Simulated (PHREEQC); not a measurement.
A made-up water analysis in mg/kgw, 20 °C, pH 3.04, pe 10.6:

| constituent | mg/kgw |
|---|---|
| Na | 116 |
| K | 36.3 |
| Ca | 186 |
| Mg | 64.3 |
| Cl | 184 |
| S(6) as SO4 | 839 |
| Sr | 18.9 |
| Al | 4.42 |
| Si as SiO2 | 0.158 |
| Ba | 2.75 |
| Ni | 0.882 |

Valence states are taken as typed.

Equilibrium calculation in PHREEQC: ion-association model, wateq4f.dat.

```json
[
 {"quantity": "ionic strength (mol/kgw)", "before": "0.0301", "after": "0.0805"},
 {"quantity": "SO4-2 (mol/kgw)", "before": "0.00623", "after": "0.0165"},
 {"quantity": "Ca+2 (mol/kgw)", "before": "0.00347", "after": "0.00914"},
 {"quantity": "Mg+2 (mol/kgw)", "before": "0.00193", "after": "0.00502"},
 {"quantity": "CaSO4 (mol/kgw)", "before": "0.00117", "after": "0.00475"},
 {"quantity": "SI of Celestite (SrSO4)", "before": "+0.09", "after": "+0.70"},
 {"quantity": "SI of Gypsum (CaSO4:2H2O)", "before": "-0.63", "after": "-0.01"}
]
```

Question: Name the change that produced these shifts.
A) all concentrations times 3 at the same typed pH
B) S(6) from 839 to 2520 mg/kgw
C) Mg from 64.3 to 129 mg/kgw

Answer: A, all concentrations times 3 at the same typed pH

No solid was allowed to form. Some of these states are supersaturated (in Barite, Celestite, for instance).
